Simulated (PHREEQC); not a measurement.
PHREEQC input (ion-association model, phreeqc.dat):

```
SOLUTION 1
  temp 25
  units mg/kgw
  pH 3.85
  pe 9.7
  Na 1160
  K 42.2
  Ca 767
  Mg 11.3
  Cl 265
  S(6) 2670 as SO4
  Fe(3) 162
END
```

Output (species under 1e-10 mol/kgw left out):

```
Initial solution 1.

-----------------------------Solution composition------------------------------

	Elements           Molality       Moles

	Ca                1.914e-02   1.914e-02
	Cl                7.475e-03   7.475e-03
	Fe(3)             2.901e-03   2.901e-03
	K                 1.079e-03   1.079e-03
	Mg                4.648e-04   4.648e-04
	Na                5.046e-02   5.046e-02
	S(6)              2.779e-02   2.779e-02

----------------------------Description of solution----------------------------

                                       pH  =   3.850
                                       pe  =   9.700
    Specific Conductance (µS/cm,  25°C)  = 5851
                        Density (g/cm³)  =   1.00192
                               Volume (L)  =   1.00320
                        Activity of water  =   0.998
                 Ionic strength (mol/kgw)  =   9.846e-02
                       Mass of water (kg)  =   1.000e+00
                 Total alkalinity (eq/kg)  =  -2.973e-03
                       Temperature (°C)  =  25.00
                  Electrical balance (eq)  =   3.355e-02
 Percent error, 100*(Cat-|An|)/(Cat+|An|)  =  26.33
                               Iterations  =   9
                                  Total H  = 1.110159e+02
                                  Total O  = 5.562052e+01

----------------------------Distribution of species----------------------------

                                               Log       Log       Log    mole V
   Species          Molality    Activity  Molality  Activity     Gamma  cm³/mol

   H+              1.710e-04   1.413e-04    -3.767    -3.850    -0.083      0.00
   H2O             5.551e+01   9.983e-01     1.744    -0.001     0.000     18.07
Ca            1.914e-02
   Ca+2            1.293e-02   5.076e-03    -1.888    -2.294    -0.406    -17.44
   CaSO4           6.196e-03   6.338e-03    -2.208    -2.198     0.010      7.50
   CaHSO4+         7.524e-06   5.885e-06    -5.124    -5.230    -0.107     (0)
Cl            7.475e-03
   Cl-             7.472e-03   5.736e-03    -2.127    -2.241    -0.115     18.34
   FeCl+2          2.795e-06   1.057e-06    -5.554    -5.976    -0.422     (0)
   FeCl2+          3.453e-08   2.708e-08    -7.462    -7.567    -0.106     (0)
Fe(3)         2.901e-03
   Fe(OH)2+        8.254e-04   6.514e-04    -3.083    -3.186    -0.103     (0)
   FeOH+2          7.363e-04   2.783e-04    -3.133    -3.555    -0.422     (0)
   FeSO4+          5.989e-04   4.696e-04    -3.223    -3.328    -0.106     (0)
   Fe3(OH)4+5      1.324e-04   2.838e-07    -3.878    -6.547    -2.669     (0)
   Fe2(OH)2+4      1.065e-04   2.085e-06    -3.973    -5.681    -1.708     (0)
   Fe(SO4)2-       9.224e-05   7.214e-05    -4.035    -4.142    -0.107     (0)
   Fe+3            3.408e-05   6.100e-06    -4.467    -5.215    -0.747     (0)
   FeCl+2          2.795e-06   1.057e-06    -5.554    -5.976    -0.422     (0)
   Fe(OH)3         5.798e-07   5.931e-07    -6.237    -6.227     0.010     (0)
   FeHSO4+2        4.748e-07   1.776e-07    -6.323    -6.750    -0.427     (0)
   FeCl2+          3.453e-08   2.708e-08    -7.462    -7.567    -0.106     (0)
K             1.079e-03
   K+              1.030e-03   7.883e-04    -2.987    -3.103    -0.116      9.24
   KSO4-           4.928e-05   3.889e-05    -4.307    -4.410    -0.103     34.37
Mg            4.648e-04
   Mg+2            2.805e-04   1.146e-04    -3.552    -3.941    -0.389    -21.14
   MgSO4           1.843e-04   1.886e-04    -3.734    -3.725     0.010      5.84
Na            5.046e-02
   Na+             4.875e-02   3.832e-02    -1.312    -1.417    -0.105     -1.10
   NaSO4-          1.708e-03   1.348e-03    -2.767    -2.870    -0.103     16.29
S(6)          2.779e-02
   SO4-2           1.874e-02   7.021e-03    -1.727    -2.154    -0.426     15.58
   CaSO4           6.196e-03   6.338e-03    -2.208    -2.198     0.010      7.50
   NaSO4-          1.708e-03   1.348e-03    -2.767    -2.870    -0.103     16.29
   FeSO4+          5.989e-04   4.696e-04    -3.223    -3.328    -0.106     (0)
   MgSO4           1.843e-04   1.886e-04    -3.734    -3.725     0.010      5.84
   HSO4-           1.233e-04   9.643e-05    -3.909    -4.016    -0.107     40.53
   Fe(SO4)2-       9.224e-05   7.214e-05    -4.035    -4.142    -0.107     (0)
   KSO4-           4.928e-05   3.889e-05    -4.307    -4.410    -0.103     34.37
   CaHSO4+         7.524e-06   5.885e-06    -5.124    -5.230    -0.107     (0)
   FeHSO4+2        4.748e-07   1.776e-07    -6.323    -6.750    -0.427     (0)

------------------------------Saturation indices-------------------------------

  Phase               SI** log IAP   log K(298 K,   1 atm)

  Fe(OH)3(a)        1.44      6.33    4.89  Fe(OH)3
  Goethite          7.33      6.33   -1.00  FeOOH
  Gypsum            0.13     -4.45   -4.58  CaSO4:2H2O
  H2(g)           -27.15    -30.25   -3.10  H2
  H2O(g)           -1.50     -0.00    1.50  H2O
  Halite           -5.23     -3.66    1.57  NaCl
  Hematite         16.68     12.67   -4.01  Fe2O3
  Jarosite-K        9.25      0.04   -9.21  KFe3(SO4)2(OH)6
  O2(g)           -28.99    -31.88   -2.89  O2
  Sylvite          -6.24     -5.34    0.90  KCl

**For a gas, SI = log10(fugacity). Fugacity = pressure * phi / 1 atm.
  For ideal gases, phi = 1.
```

This is a speciation only: nothing precipitates in the calculation. The solution is supersaturated, for example in Jarosite-K, Fe(OH)3(a), so a real one may precipitate; this is no full list. Complexes and solids missing from the database can't appear. Rows of some solids may be left out of the saturation table. The printed conductance leaves out ions that have no diffusion coefficient in the database.
